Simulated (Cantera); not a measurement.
What does this Cantera script print?

```python
import numpy as np
import cantera as ct

gas_names = """
    O2 N2
""".split()
cond_names = """
    AL(cr) ALN(s) AL2O3(a)
""".split()


def load(file, names, dense=False):
    # The tables refer to 1 bar. Condensed volumes are neglected.
    table = {s.name: s for s in ct.Species.list_from_file(file)}
    out = []
    for n in names:
        d = dict(table[n].input_data)
        d["thermo"] = dict(d["thermo"], **{"reference-pressure": 1e5})
        if dense:
            d["equation-of-state"] = {"model": "constant-volume", "density": "1e6 g/cm^3"}
        out.append(ct.Species.from_dict(d))
    return out


species = {s.name: s for s in load("nasa_gas.yaml", gas_names) + load("nasa_condensed.yaml", cond_names)}
T = 925
g = {n: (s.thermo.h(T) - T * s.thermo.s(T)) / (ct.gas_constant * T * np.log(10)) for n, s in species.items()}
valid = cond_names  # the entries whose range holds T


def stable(la, lb):
    # potentials (over RT ln 10) of the two non-metals from log10 p(O2) and log10 p(N2) in bar
    mu = {}
    mu["O"] = (g["O2"] + la) / 2
    mu["N"] = (g["N2"] + lb) / 2
    cost = {}
    for n in valid:
        c = species[n].composition
        cost[n] = (g[n] - sum(c.get(e, 0) * m for e, m in mu.items())) / c["Al"]
    return min(cost, key=cost.get)


results = []
for lb in [0, -2.1, -4.2, -6.4, -8.5, -10.6, -12.8, -14.9, -17]:
    row = [stable(la, lb) for la in [-45, -42.6, -40.3, -37.9, -35.5, -33.2, -30.8, -28.4, -26.1, -23.7, -21.3, -18.9, -16.6, -14.2, -11.8, -9.5, -7.1, -4.7, -2.4, 0]]
    results.append(row)
    print(f"{lb:6.1f}  " + " ".join(f"{valid.index(n):x}" for n in row))
print("key: " + ", ".join(f"{i:x} {n}" for i, n in enumerate(valid)))
```

It prints:

```
   0.0  1 1 1 1 2 2 2 2 2 2 2 2 2 2 2 2 2 2 2 2
  -2.1  1 1 1 1 2 2 2 2 2 2 2 2 2 2 2 2 2 2 2 2
  -4.2  1 1 1 2 2 2 2 2 2 2 2 2 2 2 2 2 2 2 2 2
  -6.4  1 1 1 2 2 2 2 2 2 2 2 2 2 2 2 2 2 2 2 2
  -8.5  1 1 2 2 2 2 2 2 2 2 2 2 2 2 2 2 2 2 2 2
 -10.6  1 2 2 2 2 2 2 2 2 2 2 2 2 2 2 2 2 2 2 2
 -12.8  1 2 2 2 2 2 2 2 2 2 2 2 2 2 2 2 2 2 2 2
 -14.9  2 2 2 2 2 2 2 2 2 2 2 2 2 2 2 2 2 2 2 2
 -17.0  2 2 2 2 2 2 2 2 2 2 2 2 2 2 2 2 2 2 2 2
key: 0 AL(cr), 1 ALN(s), 2 AL2O3(a)
```

Source: NASA polynomial tables (part measured, part estimated), evaluated in Cantera.
